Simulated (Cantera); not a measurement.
An adiabatic, constant-volume homogeneous reactor starts with C2H4 : O2 : N2 = 1 : 4.35 : 30 (molar parts), equivalence ratio 0.69, at 1248 K and 38000 Pa.

Computed with Cantera and GRI-Mech 3.0 (53 species, 325 reactions). GRI-Mech 3.0 was tuned for natural gas; its chemistry of ethylene as a main component is partial and can be far from experiment.

x: mole fraction; the columns are a selection and need not sum to one.

| t (s) | T (K) | P (bar) | x C2H4 | x O2 | x HO2 | x C2H6 | x CO2 |
|---|---|---|---|---|---|---|---|
| 7.00e-6 | 1248 | 0.380 | 0.0283 | 0.123 | 1.40e-12 | <1e-12 | <1e-12 |
| 1.62e-5 | 1248 | 0.380 | 0.0283 | 0.123 | 7.21e-12 | <1e-12 | <1e-12 |
| 3.74e-5 | 1248 | 0.380 | 0.0283 | 0.123 | 4.94e-11 | <1e-12 | <1e-12 |
| 8.64e-5 | 1248 | 0.380 | 0.0283 | 0.123 | 6.82e-10 | <1e-12 | <1e-12 |
| 0.000200 | 1248 | 0.380 | 0.0283 | 0.123 | ___ | <1e-12 | <1e-12 |
| 0.000461 | 1505 | 0.465 | 0.0121 | 0.0991 | ___ | 2.40e-5 | 0.00140 |
| 0.00107 | 2185 | 0.678 | <1e-12 | 0.0425 | ___ | <1e-12 | 0.0393 |
| 0.00246 | 2348 | 0.722 | <1e-12 | 0.0402 | ___ | <1e-12 | 0.0469 |
| 0.00569 | 2397 | 0.735 | <1e-12 | 0.0390 | 2.03e-6 | <1e-12 | 0.0498 |
| 0.0131 | 2396 | 0.734 | <1e-12 | 0.0383 | 2.01e-6 | <1e-12 | 0.0500 |
| 0.0304 | 2392 | 0.733 | <1e-12 | 0.0373 | 1.95e-6 | <1e-12 | 0.0500 |
| 0.0702 | 2387 | 0.731 | <1e-12 | 0.0361 | 1.88e-6 | <1e-12 | 0.0501 |
| 0.162 | 2385 | 0.731 | <1e-12 | 0.0356 | 1.85e-6 | <1e-12 | 0.0502 |
| 0.375 | 2385 | 0.731 | <1e-12 | 0.0356 | 1.84e-6 | <1e-12 | 0.0502 |
| 0.866 | 2385 | 0.731 | <1e-12 | 0.0356 | 1.84e-6 | <1e-12 | 0.0502 |
| 2.00 | 2385 | 0.731 | <1e-12 | 0.0356 | 1.84e-6 | <1e-12 | 0.0502 |

### Question
What belongs in the gaps?

### Answer

- 0.000200, x HO2: 8.45e-8
- 0.000461, x HO2: 0.000495
- 0.00107, x HO2: 2.23e-6
- 0.00246, x HO2: 1.81e-6
